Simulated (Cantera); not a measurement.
Feed: 1 mol CF4, 0.12 mol Si, 0.19 mol H2, at 1725 °C and 13.3 mbar.

Cantera equilibrium calculation (NASA polynomials, part measured and part estimated; ideal gas, pure solids and liquids). Candidate condensed phases: C, C6H6, C7H8, C8H18, Si, SiC; 113 gas species. Gases not in the tables: C2F6 and larger saturated fluorocarbons. Kinetics and transport are ignored.

Base state: CF4 0.533, HF 0.280, SiF4 0.0883, CF2 0.0693, F 0.0241, CF3 0.00526, CF 0.000111 (mole fractions); condensed: C(graphite).

Question: What changes in the equilibrium state with this change: temperature from 1725 °C to 2027 °C?

Answer: 
```json
[
 {"species": "CF2", "before": "0.0693", "after": "0.324"},
 {"species": "F", "before": "0.0241", "after": "0.230"},
 {"species": "HF", "before": "0.280", "after": "0.195"},
 {"species": "CF4", "before": "0.533", "after": "0.173"},
 {"species": "CF3", "before": "0.00526", "after": "0.0129"},
 {"species": "SiF4", "before": "0.0883", "after": "0.0615"},
 {"species": "CF", "before": "0.000111", "after": "0.00339"},
 {"species": "C2F2", "before": "5.54e-7", "after": "1.21e-5"},
 {"species": "SiF3", "before": "8.18e-6", "after": "7.24e-5"},
 {"species": "C(graphite), mol", "before": "0.174", "after": "0"}
]
```
The tables' values for SiF3 are old estimates; treat these amounts as uncertain.

Question: What changes in the equilibrium state with this change: temperature from 1725 °C to 1577 °C?

Answer: 
| species | before | after |
|---|---|---|
| CF4 | 0.533 | 0.590 |
| HF | 0.280 | 0.292 |
| SiF4 | 0.0883 | 0.0921 |
| CF2 | 0.0693 | 0.0193 |
| F | 0.0241 | 0.00538 |
| CF | 0.000111 | 1.12e-5 |
| CF3 | 0.00526 | 0.00192 |
| C(graphite), mol | 0.174 | 0.204 |
